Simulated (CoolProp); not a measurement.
The fluid at 278.13 K and 0.0656 MPa expands adiabatically to 0.0233 MPa with isentropic efficiency 0.7. The same conditions are run with several fluids, on thermodynamics alone (safety and materials aside).

Values from CoolProp's reference Helmholtz-energy equation of state of each fluid (R1234ze(E): Thol 2016; R407C: Lemmon 2003; R507A: Lemmon 2003; propylene: Lemmon 2013). Blends and air are pseudo-pure fits.

### Question
Rank R1234ze(E), R407C, R507A, propylene by work (kJ/kg), highest first.

### Answer
propylene (36.7), R407C (18.0), R507A (15.9), R1234ze(E) (13.8)

```
fluid       final temperature (K)  final density (kg/m³)
----------  ---------------------  ---------------------
R1234ze(E)                  260.5                   1.24
R407C                       253.7                  0.959
R507A                       257.5                   1.08
propylene                   251.3                  0.472
```
